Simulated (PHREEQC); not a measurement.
Model water analysis in mmol/kgw, 20 °C, pH 2.95, pe 11:

```json
[
 {"constituent": "Na", "mmol/kgw": "83.3"},
 {"constituent": "K", "mmol/kgw": "5.6"},
 {"constituent": "Ca", "mmol/kgw": "0.336"},
 {"constituent": "Mg", "mmol/kgw": "6.43"},
 {"constituent": "Cl", "mmol/kgw": "41.9"},
 {"constituent": "S(6)", "mmol/kgw": "33.3"},
 {"constituent": "Sr", "mmol/kgw": "2.51"},
 {"constituent": "Zn", "mmol/kgw": "0.0424"},
 {"constituent": "Cu(2)", "mmol/kgw": "0.785"},
 {"constituent": "Li", "mmol/kgw": "0.0871"},
 {"constituent": "Fe(3)", "mmol/kgw": "0.0196"}
]
```

Valence states are taken as typed.

The numbers come from PHREEQC with the ion-association model, wateq4f.dat.

Problem. Give the saturation index SI = log(IAP/K) of Halite (NaCl), Epsomite (MgSO4:7H2O), Chalcanthite (CuSO4:5H2O), before anything precipitates. Which could form?

Solution. Halite -4.29; Epsomite -2.73; Chalcanthite -3.16. All of them are undersaturated. (pH 2.95.)

A positive SI says that a solid can form, not how fast.
